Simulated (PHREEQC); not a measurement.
PHREEQC input (ion-association model, wateq4f.dat):

```
SOLUTION 1
  temp 70
  units mol/kgw
  pH 7 charge
  S(6) 0.080072
  Cu(2) 0.08
  Na 0.000144
END
```

Output (species under 1e-10 mol/kgw left out):

```
Initial solution 1.

-----------------------------Solution composition------------------------------

	Elements           Molality       Moles

	Cu(2)             8.000e-02   8.000e-02
	Na                1.440e-04   1.440e-04
	S(6)              8.007e-02   8.007e-02

----------------------------Description of solution----------------------------

                                       pH  =   4.133      Charge balance
                                       pe  =   4.000
                        Activity of water  =   0.998
                 Ionic strength (mol/kgw)  =   1.637e-01
                       Mass of water (kg)  =   1.000e+00
                 Total alkalinity (eq/kg)  =  -9.536e-13
                       Temperature (°C)  =  70.00
                  Electrical balance (eq)  =  -1.552e-10
 Percent error, 100*(Cat-|An|)/(Cat+|An|)  =  -0.00
                               Iterations  =   8
                                  Total H  = 1.110133e+02
                                  Total O  = 5.582695e+01

----------------------------Distribution of species----------------------------

                                               Log       Log       Log    mole V
   Species          Molality    Activity  Molality  Activity     Gamma  cm³/mol

   H+              9.297e-05   7.359e-05    -4.032    -4.133    -0.102      0.00
   OH-             2.973e-09   2.090e-09    -8.527    -8.680    -0.153     (0)
   H2O             5.551e+01   9.979e-01     1.744    -0.001     0.000     18.43
Cu(2)         8.000e-02
   Cu+2            4.067e-02   1.294e-02    -1.391    -1.888    -0.497     (0)
   CuSO4           3.888e-02   4.037e-02    -1.410    -1.394     0.016     (0)
   Cu2(OH)2+2      2.233e-04   6.538e-05    -3.651    -4.185    -0.533     (0)
   CuOH+           2.457e-06   1.755e-06    -5.610    -5.756    -0.146     (0)
   Cu(OH)2         4.788e-08   4.972e-08    -7.320    -7.303     0.016     (0)
Na            1.440e-04
   Na+             1.340e-04   9.847e-05    -3.873    -4.007    -0.134     (0)
   NaSO4-          9.953e-06   7.376e-06    -5.002    -5.132    -0.130     (0)
S(6)          8.007e-02
   SO4-2           4.083e-02   1.166e-02    -1.389    -1.933    -0.544     (0)
   CuSO4           3.888e-02   4.037e-02    -1.410    -1.394     0.016     (0)
   HSO4-           3.562e-04   2.580e-04    -3.448    -3.588    -0.140     (0)
   NaSO4-          9.953e-06   7.376e-06    -5.002    -5.132    -0.130     (0)

------------------------------Saturation indices-------------------------------

  Phase               SI** log IAP   log K(343 K,   1 atm)

  Antlerite         0.64      8.93    8.29  Cu3(OH)4SO4
  Brochantite      -0.03     15.31   15.34  Cu4(OH)6SO4
  Chalcanthite     -1.32     -3.83   -2.50  CuSO4:5H2O
  Cu(OH)2          -0.80      6.38    7.17  Cu(OH)2
  CuOCuSO4         -5.55      2.56    8.11  CuO:CuSO4
  CuSO4            -5.09     -3.82    1.27  CuSO4
  H2(g)           -16.27    -19.59   -3.32  H2
  H2O(g)           -0.50     -0.00    0.50  H2O
  Langite           2.32     15.31   12.98  Cu4(OH)6SO4:H2O
  Mirabilite      -10.67     -9.96    0.71  Na2SO4:10H2O
  O2(g)           -37.50    -40.59   -3.09  O2
  Tenorite          0.22      6.38    6.16  CuO
  Thenardite       -9.71     -9.95   -0.23  Na2SO4

**For a gas, SI = log10(fugacity). Fugacity = pressure * phi / 1 atm.
  For ideal gases, phi = 1.
```

Precipitation was switched off in this run. Saturation is exceeded, for instance for Tenorite (slow to form); the values hold only as long as no solid forms. Complexes and solids missing from the database can't appear. Constants without temperature data keep their 25 °C values here. Rows of some solids may be left out of the saturation table. The pe isn't typed and stays at its default of 4, so the indices of metals, sulfur and redox gases mean little. Solids whose constants lack an enthalpy keep their 25 °C log K in the table.
